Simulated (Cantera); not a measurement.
An isothermal, constant-pressure homogeneous reactor starts with C2H6 : O2 : N2 = 0.018 : 0.006 : 1 (molar parts), equivalence ratio 10, at 1575 K and 0.987 atm. Integrator tolerance rtol = 1e-08.

Cantera simulation using GRI-Mech 3.0 (53 species, 325 reactions); the numbers are that mechanism's predictions, not measurements. GRI-Mech 3.0 stops at C3 and has no aromatics, soot or wall deposition, so with more carbon than oxygen in the feed, carbon stays in small species such as C2H2 where larger ones or solid carbon would form.

Question: What does this change do: temperature 1575 to 1073 K?

Answer: 
| quantity | before | after |
|---|---|---|
| x(C2H6) at 1.00 s | 3.85e-7 (gas-phase equilibrium 1.56e-9) | 0.000381 (gas-phase equilibrium 5.89e-6) |
| x(O2) at 1.00 s | <1e-12 (gas-phase equilibrium <1e-12) | 2.91e-6 (gas-phase equilibrium <1e-12) |
| x(H2O2) at 1.00 s | <1e-12 (gas-phase equilibrium <1e-12) | 1.84e-10 (gas-phase equilibrium <1e-12) |
| x(N2O) at 1.00 s | <1e-12 (gas-phase equilibrium <1e-12) | 2.39e-9 (gas-phase equilibrium <1e-12) |
| x(C2H4) at 1.00 s | 5.56e-5 (gas-phase equilibrium 7.95e-6) | 0.0113 (gas-phase equilibrium 0.000477) |
| x(CO2) at 1.00 s | 0.000315 (gas-phase equilibrium 1.05e-9) | 7.21e-5 (gas-phase equilibrium 1.10e-8) |
| x(NO) at 1.00 s | 7.86e-9 (gas-phase equilibrium <1e-12) | 1.11e-11 (gas-phase equilibrium <1e-12) |
